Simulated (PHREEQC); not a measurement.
Part of a PHREEQC output (ion-association model, wateq4f.dat) (species under 1e-09 mol/kgw left out):

```
Initial solution 1.

-----------------------------Solution composition------------------------------

	Elements           Molality       Moles

	Cl                4.200e-02   4.200e-02
	Cu(2)             2.100e-02   2.100e-02
	S(6)              1.900e-02   1.900e-02

----------------------------Description of solution----------------------------

                                       pH  =   1.602      Charge balance
                                       pe  =   4.000
                        Activity of water  =   0.998
                 Ionic strength (mol/kgw)  =   8.769e-02
                       Mass of water (kg)  =   1.000e+00
                 Total alkalinity (eq/kg)  =  -3.800e-02
                       Temperature (°C)  =  20.00
                  Electrical balance (eq)  =   1.614e-14
 Percent error, 100*(Cat-|An|)/(Cat+|An|)  =   0.00
                               Iterations  =   8
                                  Total H  = 1.110504e+02
                                  Total O  = 5.558222e+01

----------------------------Distribution of species----------------------------

                                               Log       Log       Log    mole V
   Species          Molality    Activity  Molality  Activity     Gamma  cm³/mol

   H+              3.008e-02   2.503e-02    -1.522    -1.602    -0.080      0.00
   H2O             5.551e+01   9.982e-01     1.744    -0.001     0.000     18.05
Cl            4.200e-02
   Cl-             4.139e-02   3.209e-02    -1.383    -1.494    -0.110     (0)
   CuCl+           5.985e-04   4.669e-04    -3.223    -3.331    -0.108     (0)
   CuCl2           7.463e-06   7.615e-06    -5.127    -5.118     0.009     (0)
   CuCl3-          1.016e-09   7.924e-10    -8.993    -9.101    -0.108     (0)
Cu(2)         2.100e-02
   Cu+2            1.658e-02   6.933e-03    -1.780    -2.159    -0.379     (0)
   CuSO4           3.815e-03   3.893e-03    -2.419    -2.410     0.009     (0)
   CuCl+           5.985e-04   4.669e-04    -3.223    -3.331    -0.108     (0)
   CuCl2           7.463e-06   7.615e-06    -5.127    -5.118     0.009     (0)
   CuOH+           3.545e-09   2.765e-09    -8.450    -8.558    -0.108     (0)
   CuCl3-          1.016e-09   7.924e-10    -8.993    -9.101    -0.108     (0)
S(6)          1.900e-02
   HSO4-           7.917e-03   6.228e-03    -2.101    -2.206    -0.104     (0)
   SO4-2           7.268e-03   2.848e-03    -2.139    -2.545    -0.407     (0)
   CuSO4           3.815e-03   3.893e-03    -2.419    -2.410     0.009     (0)

------------------------------Saturation indices-------------------------------

  Phase               SI** log IAP   log K(293 K,   1 atm)

  Antlerite       -10.91     -2.62    8.29  Cu3(OH)4SO4
  Atacamite        -8.58     -1.01    7.57  Cu2(OH)3Cl
  Brochantite     -16.92     -1.58   15.34  Cu4(OH)6SO4
  Chalcanthite     -2.05     -4.71   -2.66  CuSO4:5H2O
  Cu(OH)2          -7.79      1.04    8.83  Cu(OH)2
  CuOCuSO4        -15.64     -3.66   11.97  CuO:CuSO4
  CuSO4            -7.94     -4.70    3.24  CuSO4
  H2(g)           -11.20    -14.33   -3.13  H2
  H2O(g)           -1.64     -0.00    1.64  H2O
  Langite         -18.86     -1.58   17.29  Cu4(OH)6SO4:H2O
  Melanothallite   -9.03     -5.15    3.88  CuCl2
  O2(g)           -62.51    -65.36   -2.85  O2
  Tenorite         -6.77      1.04    7.81  CuO

**For a gas, SI = log10(fugacity). Fugacity = pressure * phi / 1 atm.
  For ideal gases, phi = 1.
```

Task: What share of the S does its main species hold, and what mean charge does dissolved S carry?

Result: HSO4- holds 42 % of the S; over all its species the charge per S is -1.18.

No solid was allowed to form. Species that the database lacks are ignored. Rows of some solids may be left out of the saturation table. The pe isn't typed and stays at its default of 4, so the indices of metals, sulfur and redox gases mean little.
